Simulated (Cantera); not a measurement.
Charge: 1 mol c-C4F8, 0.047 mol Si, 1.6 mol H2, equilibrated at 2598 K and 44.0 mbar.

Method: chemical equilibrium by Gibbs-energy minimisation in Cantera with the NASA 1993 tables (ideal gas, pure condensed phases). Candidate condensed phases: C, C6H6, C7H8, C8H18, Si, SiC; 113 gas species. The feed counts by its element totals alone. The tables' values for SiF3 are old estimates; treat these amounts as uncertain. Gases not in the tables: C2F6 and larger saturated fluorocarbons. Rates play no part.

Base state: HF 0.498, F 0.276, CF2 0.196, CF 0.0120, SiF4 0.00724, CF4 0.00710, CF3 0.00342, H 0.000159 (mole fractions); condensed: C(graphite).

Task: What changes in the equilibrium state with this change: Si from 0.047 to 0.0072 mol?

Result: 
| species | before | after |
|---|---|---|
| HF | 0.498 | 0.494 |
| F | 0.276 | 0.280 |
| CF2 | 0.196 | 0.202 |
| SiF4 | 0.00724 | 0.00110 |
| CF | 0.0120 | 0.0122 |
| SiF3 | 8.17e-5 | 1.22e-5 |
| CF4 | 0.00710 | 0.00752 |
| CF3 | 0.00342 | 0.00358 |
| C2F2 | 2.95e-5 | 3.04e-5 |
| C(graphite), mol | 2.59 | 2.54 |
